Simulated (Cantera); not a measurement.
Feed: 1 mol CF4, 0.17 mol H2, at 2375 °C and 1000 Pa.

These are equilibrium values from Cantera (NASA tables, ideal gas, pure condensed phases), not measurements of a reactor. Candidate condensed phases: C, C6H6, C7H8, C8H18; 95 gas species. Gases not in the tables: C2F6 and larger saturated fluorocarbons. The numbers say what is thermodynamically allowed, not how fast it happens.

Base state: F 0.670, CF2 0.192, HF 0.102, CF 0.0336, CF3 0.00134, CF4 0.000958, C3 0.000436, C 0.000114 (mole fractions); condensed: C(graphite).

What changes in the equilibrium state with this change: pressure from 1000 Pa to 5.20 Pa?


| species | before | after |
|---|---|---|
| F | 0.670 | 0.808 |
| HF | 0.102 | 0.0671 |
| C3 | 0.000436 | 0.0534 |
| CF2 | 0.192 | 0.00125 |
| C | 0.000114 | 0.0188 |
| H | 9.87e-5 | 0.0104 |
| CF | 0.0336 | 0.0348 |
| CF4 | 0.000958 | <1e-9 |
| CF3 | 0.00134 | 5.47e-8 |
| C2F2 | 3.47e-5 | 1.94e-7 |
| C2 | 4.13e-5 | 0.00588 |
| C4 | 4.76e-7 | 5.01e-5 |
| C(graphite), mol | 0.234 | 0 |

What changes in the equilibrium state with this change: temperature from 2375 °C to 3150 °C?


| species | before | after |
|---|---|---|
| F | 0.670 | 0.779 |
| HF | 0.102 | 0.0547 |
| CF | 0.0336 | 0.0523 |
| CF2 | 0.192 | 0.00159 |
| C | 0.000114 | 0.0466 |
| C2 | 4.13e-5 | 0.0129 |
| H | 9.87e-5 | 0.0208 |
| C3 | 0.000436 | 0.0317 |
| CF4 | 0.000958 | 1.00e-9 |
| CF3 | 0.00134 | 3.05e-7 |
| C2H | 1.86e-7 | 8.07e-5 |
| H2 | 4.50e-8 | 1.77e-5 |
| C4 | 4.76e-7 | 8.44e-5 |
| C(graphite), mol | 0.234 | 0 |

What changes in the equilibrium state with this change: temperature from 2375 °C to 1000 °C?


```csv
species,before,after
CF4,0.000958,0.729
HF,0.102,0.271
CF2,0.192,6.64e-6
F,0.670,6.25e-7
CF,0.0336,<1e-9
C3,0.000436,<1e-9
C,0.000114,<1e-9
"C(graphite), mol",0.234,0.0850
```
